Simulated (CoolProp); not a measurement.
The fluid at 376.36 K and 1.21 MPa flows at 0.75 m/s in a round tube of 25 mm bore and 0.25 µm roughness, fully developed (64/Re and Nu = 3.66 if laminar; Colebrook and Gnielinski if turbulent). The same conditions are run with several fluids, on thermodynamics alone (safety and materials aside).

Model: reference Helmholtz-energy equation of state of each fluid (R1234ze(E): Thol 2016; CH2F2 (R32): Tillner-Roth 1997; ammonia: Gao 2020; R407C: Lemmon 2003; oxygen: Schmidt 1985), in CoolProp. Blends and air are pseudo-pure fits.

Problem. Rank R1234ze(E), CH2F2 (R32), ammonia, R407C, oxygen by Reynolds number, highest first.

Solution. R1234ze(E) (60500), R407C (43200), CH2F2 (R32) (24000), ammonia (10100), oxygen (9340)

```json
[
 {"fluid": "R1234ze(E)", "Darcy friction factor": "0.0201", "pressure drop (Pa/m)": "11.5", "heat-transfer coefficient (W/(m² K))": "112", "mass flow (kg/h)": "67.6"},
 {"fluid": "CH2F2 (R32)", "Darcy friction factor": "0.0248", "pressure drop (Pa/m)": "6.00", "heat-transfer coefficient (W/(m² K))": "55.6", "mass flow (kg/h)": "28.5"},
 {"fluid": "ammonia", "Darcy friction factor": "0.0308", "pressure drop (Pa/m)": "2.42", "heat-transfer coefficient (W/(m² K))": "47.3", "mass flow (kg/h)": "9.22"},
 {"fluid": "R407C", "Darcy friction factor": "0.0216", "pressure drop (Pa/m)": "8.87", "heat-transfer coefficient (W/(m² K))": "81.6", "mass flow (kg/h)": "48.3"},
 {"fluid": "oxygen", "Darcy friction factor": "0.0315", "pressure drop (Pa/m)": "4.39", "heat-transfer coefficient (W/(m² K))": "36.6", "mass flow (kg/h)": "16.4"}
]
```

Above 300 K oxygen's equation is extrapolated.

Transport values come from each fluid's own correlations; those of R1234ze(E), CH2F2 (R32) are estimates that may be off by 10 % or more.
